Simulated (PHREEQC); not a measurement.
Part of a PHREEQC output (ion-association model, phreeqc.dat) (species under 1e-09 mol/kgw left out):

```
Initial solution 1.

-----------------------------Solution composition------------------------------

	Elements           Molality       Moles

	B                 7.200e-04   7.200e-04
	Cl                5.180e-02   5.180e-02
	Cu(2)             1.400e-03   1.400e-03

----------------------------Description of solution----------------------------

                                       pH  =   1.380      Charge balance
                                       pe  =   4.000
    Specific Conductance (µS/cm,  25°C)  = 18393
                        Density (g/cm³)  =   0.99812
                               Volume (L)  =   1.00390
                        Activity of water  =   0.998
                 Ionic strength (mol/kgw)  =   5.302e-02
                       Mass of water (kg)  =   1.000e+00
                 Total alkalinity (eq/kg)  =  -4.900e-02
                       Temperature (°C)  =  25.00
                  Electrical balance (eq)  =   2.261e-14
 Percent error, 100*(Cat-|An|)/(Cat+|An|)  =   0.00
                               Iterations  =   9
                                  Total H  = 1.110636e+02
                                  Total O  = 5.550838e+01

----------------------------Distribution of species----------------------------

                                               Log       Log       Log    mole V
   Species          Molality    Activity  Molality  Activity     Gamma  cm³/mol

   H+              4.900e-02   4.172e-02    -1.310    -1.380    -0.070      0.00
   H2O             5.551e+01   9.983e-01     1.744    -0.001     0.000     18.07
B             7.200e-04
   H3BO3           7.200e-04   7.288e-04    -3.143    -3.137     0.005     39.23
Cl            5.180e-02
   Cl-             5.171e-02   4.191e-02    -1.286    -1.378    -0.091     18.26
   CuCl+           8.655e-05   7.033e-05    -4.063    -4.153    -0.090      0.84
   CuCl2           1.564e-06   1.583e-06    -5.806    -5.801     0.005     31.02
Cu(2)         1.400e-03
   Cu+2            1.312e-03   6.234e-04    -2.882    -3.205    -0.323    -26.11
   CuCl+           8.655e-05   7.033e-05    -4.063    -4.153    -0.090      0.84
   CuCl2           1.564e-06   1.583e-06    -5.806    -5.801     0.005     31.02

------------------------------Saturation indices-------------------------------

  Phase               SI** log IAP   log K(298 K,   1 atm)

  H2(g)           -10.81    -13.91   -3.10  H2
  H2O(g)           -1.50     -0.00    1.50  H2O
  O2(g)           -61.67    -64.56   -2.89  O2

**For a gas, SI = log10(fugacity). Fugacity = pressure * phi / 1 atm.
  For ideal gases, phi = 1.
```

Question: What share of the Cu does its main species hold, and what mean charge does dissolved Cu carry?

Answer: Cu+2 holds 94 % of the Cu; over all its species the charge per Cu is 1.94.

No solid was allowed to form. Rows of some solids may be left out of the saturation table. The pe isn't typed and stays at its default of 4, so the indices of metals, sulfur and redox gases mean little.
